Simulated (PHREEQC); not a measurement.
Dissolve 0.78 mol LiCl, 0.34 mol Na2SO4 and 0.7 mol MgCl2 per kg of water at 19 °C. Closed to the air; pH follows from the charge balance.

Computed with PHREEQC (Pitzer model, pitzer.dat).

```json
[
 {"quantity": "MgOH+ (mol/kgw)", "before": "7.72e-7", "after": "2.22e-7"},
 {"quantity": "SI of Bischofite (MgCl2:6H2O)", "before": "-5.05", "after": "-7.31"},
 {"quantity": "SI of Brucite (Mg(OH)2)", "before": "-5.38", "after": "-5.31"}
]
```

### Question
Which change was made?
(A) Na2SO4 left out
(B) LiCl from 0.78 to 0.858 mol/kgw
(C) LiCl from 0.78 to 0.702 mol/kgw
(D) diluted 5-fold with water

### Answer
D, diluted 5-fold with water

This is a speciation only: nothing precipitates in the calculation.
